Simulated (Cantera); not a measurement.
A perfectly stirred reactor is fed with C2H6 : O2 : N2 = 1 : 6.86 : 38.4 (molar parts), at 5.00 bar; it is adiabatic with a 475 K inlet, and is followed from long to short residence time, starting on the burning branch (τ in s: 0.037, 0.017, 0.0078, 0.0036, 0.0016, 0.00075, 0.00035, 0.00016, 7.3e-05, 3.4e-05, 1.5e-05, 7.1e-06, 3.3e-06).

Cantera simulation using GRI-Mech 3.0 (53 species, 325 reactions); the numbers are that mechanism's predictions, not measurements.

### Question
What does this change do: C2H6 1 to 1.3 parts?

### Answer
| quantity | before | after |
|---|---|---|
| blow-out, bracketed by the residence times tried | burning at 17.0 ms, out at 7.80 ms | burning at 0.750 ms, out at 0.350 ms |
| x(C2H6) at τ = 37.0 ms | 1.70e-5 | 3.09e-6 |
| x(O2) at τ = 37.0 ms | 0.0727 | 0.0491 |
| x(O) at τ = 37.0 ms | 8.86e-6 | 3.11e-5 |
| x(NO) at τ = 37.0 ms | 3.75e-7 | 4.88e-6 |
| x(HCN) at τ = 37.0 ms | 9.92e-10 | 4.29e-9 |
| x(C2H6) at τ = 0.350 ms | 0.0216 | 0.0279 |
| x(O2) at τ = 0.350 ms | 0.148 | 0.147 |
| x(O) at τ = 0.350 ms | <1e-12 | <1e-12 |
| x(NO) at τ = 0.350 ms | <1e-12 | <1e-12 |
| x(HCN) at τ = 0.350 ms | <1e-12 | <1e-12 |

### Question
What does this change do: pressure from 5.00 bar to 17.0 bar?

### Answer
| quantity | before | after |
|---|---|---|
| blow-out, bracketed by the residence times tried | burning at 17.0 ms, out at 7.80 ms | burning at 7.80 ms, out at 3.60 ms |
| x(C2H6) at τ = 37.0 ms | 1.70e-5 | 3.25e-5 |
| x(O2) at τ = 37.0 ms | 0.0727 | 0.0734 |
| x(O) at τ = 37.0 ms | 8.86e-6 | 1.11e-6 |
| x(NO) at τ = 37.0 ms | 3.75e-7 | 6.46e-8 |
| x(HCN) at τ = 37.0 ms | 9.92e-10 | 3.28e-10 |
| x(C2H6) at τ = 0.350 ms | 0.0216 | 0.0216 |
| x(O2) at τ = 0.350 ms | 0.148 | 0.148 |
| x(O) at τ = 0.350 ms | <1e-12 | <1e-12 |
| x(NO) at τ = 0.350 ms | <1e-12 | <1e-12 |
| x(HCN) at τ = 0.350 ms | <1e-12 | <1e-12 |
The pressure lies above the range GRI-Mech 3.0 was tuned for (to about 10 atm).
